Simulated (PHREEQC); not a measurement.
PHREEQC input (ion-association model, wateq4f.dat):

```
SOLUTION 1
  temp 25
  units mol/kgw
  pH 7 charge
  F 0.015043
  Cs 4.3e-05
END
```

Output (species under 1e-10 mol/kgw left out):

```
Initial solution 1.

-----------------------------Solution composition------------------------------

	Elements           Molality       Moles

	Cs                4.300e-05   4.300e-05
	F                 1.504e-02   1.504e-02

----------------------------Description of solution----------------------------

                                       pH  =   2.555      Charge balance
                                       pe  =   4.000
                        Activity of water  =   1.000
                 Ionic strength (mol/kgw)  =   2.989e-03
                       Mass of water (kg)  =   1.000e+00
                 Total alkalinity (eq/kg)  =  -1.500e-02
                       Temperature (°C)  =  25.00
                  Electrical balance (eq)  =  -9.362e-13
 Percent error, 100*(Cat-|An|)/(Cat+|An|)  =  -0.00
                               Iterations  =   7
                                  Total H  = 1.110274e+02
                                  Total O  = 5.550622e+01

----------------------------Distribution of species----------------------------

                                               Log       Log       Log    mole V
   Species          Molality    Activity  Molality  Activity     Gamma  cm³/mol

   H+              2.946e-03   2.788e-03    -2.531    -2.555    -0.024      0.00
   H2O             5.551e+01   9.997e-01     1.744    -0.000     0.000     18.07
Cs            4.300e-05
   Cs+             4.300e-05   4.050e-05    -4.367    -4.393    -0.026     (0)
F             1.504e-02
   HF              1.127e-02   1.128e-02    -1.948    -1.948     0.000     (0)
   F-              2.865e-03   2.697e-03    -2.543    -2.569    -0.026     (0)
   H2F2            3.311e-04   3.313e-04    -3.480    -3.480     0.000     (0)
   HF2-            1.240e-04   1.167e-04    -3.907    -3.933    -0.026     (0)

------------------------------Saturation indices-------------------------------

  Phase               SI** log IAP   log K(298 K,   1 atm)

  H2(g)           -13.11    -16.26   -3.15  H2
  H2O(g)           -1.51     -0.00    1.51  H2O
  O2(g)           -56.97    -59.86   -2.89  O2

**For a gas, SI = log10(fugacity). Fugacity = pressure * phi / 1 atm.
  For ideal gases, phi = 1.
```

No solid was allowed to form. Complexes and solids missing from the database can't appear. Rows of some solids may be left out of the saturation table. The pe isn't typed and stays at its default of 4, so the indices of metals, sulfur and redox gases mean little.
